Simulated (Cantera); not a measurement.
**Reactions in the system Al-H-N-O**

Source: NASA polynomial tables (part measured, part estimated), evaluated in Cantera. Values are per mole of reaction as written; species without (g) are pure solids or liquids, kept so even where they would boil at 1 bar.

3 H2O2(g) + 2 AlN + 10 Al = 2 NH3(g) + 6 Al2O(g)

```tsv
T (K)	ΔH° (kJ)	ΔS° (J/K)	ΔG° (kJ)	log10 K	condensed phases
300	81.8	872.4	-179.9	31.32	AlN(s), Al(s)
998	-91.8	654.0	-744.5	38.97	AlN(s), Al(l)
1198	-116.9	631.1	-873.0	38.06	AlN(s), Al(l)
1398	-142.0	611.7	-997.2	37.26	AlN(s), Al(l)
1598	-167.2	594.9	-1117.8	36.54	AlN(s), Al(l)
1798	-192.3	580.1	-1235.3	35.89	AlN(s), Al(l)
1998	-217.5	566.8	-1349.9	35.29	AlN(s), Al(l)
```

Al(g) + 3 O(g) + NH3(g) = 3 OH(g) + AlN

```csv
T (K),ΔH° (kJ),ΔS° (J/K),ΔG° (kJ),log10 K
300,-1231.2,-269.2,-1150.5,200.31
998,-1230.2,-267.5,-963.2,50.41
1198,-1230.0,-267.4,-909.7,39.66
1398,-1229.9,-267.3,-856.2,31.99
1598,-1229.8,-267.3,-802.8,26.24
1798,-1229.8,-267.2,-749.3,21.77
1998,-1229.8,-267.2,-695.9,18.19
```

4 NO(g) + 2 AlN = Al2O(g) + 3 N2O(g)

```csv
T (K),ΔH° (kJ),ΔS° (J/K),ΔG° (kJ),log10 K
300,370.5,29.0,361.8,-62.99
998,364.6,18.4,346.3,-18.12
1198,363.3,17.2,342.8,-14.94
1398,362.1,16.2,339.4,-12.68
1598,361.1,15.5,336.2,-10.99
1798,360.1,15.0,333.2,-9.68
1998,359.3,14.6,330.2,-8.63
```
